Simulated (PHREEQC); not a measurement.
Synthetic water in mmol/kgw, 40 °C, pH 2.49, pe 12.5:

| constituent | mmol/kgw |
|---|---|
| Na | 3.24 |
| K | 0.0682 |
| Ca | 14.1 |
| Mg | 0.0842 |
| Cl | 12.9 |
| S(6) | 12.7 |
| Sr | 0.155 |
| Cd | 0.177 |

Valence states are taken as typed.

Model: ion-association model, phreeqc.dat, run in PHREEQC.

Each row changes one thing in this solution. Precipitation was switched off in this run.

```
case                                               ionic strength (mol/kgw)  CaSO4 (mol/kgw)  HSO4- (mol/kgw)  CaHSO4+ (mol/kgw)  Cd+2 (mol/kgw)  CdCl+ (mol/kgw)  SI of Celestite (SrSO4)  SI of Gypsum (CaSO4:2H2O)
-------------------------------------------------  ------------------------  ---------------  ---------------  -----------------  --------------  ---------------  -----------------------  -------------------------
as made                                                              0.0474          0.00330          0.00182           0.000110         8.41e-5          4.85e-5                    -0.00                      -0.18
temperature from 40 to 20 °C at the same typed pH                    0.0486              [?]              [?]            7.91e-5         8.47e-5          4.68e-5                    -0.05                      -0.14
Cl from 12.9 to 38.7 mmol/kgw                                           [?]              [?]          0.00179           0.000103         5.47e-5          8.77e-5                    -0.03                      -0.21
```

Some entries are withheld; supply them.


- temperature from 40 to 20 °C at the same typed pH, CaSO4 (mol/kgw): 0.00325
- temperature from 40 to 20 °C at the same typed pH, HSO4- (mol/kgw): 0.00127
- Cl from 12.9 to 38.7 mmol/kgw, ionic strength (mol/kgw): 0.0615
- Cl from 12.9 to 38.7 mmol/kgw, CaSO4 (mol/kgw): 0.00304

Away from 25 °C the constants follow the database's enthalpies or fits; those with neither stay at their 25 °C values.
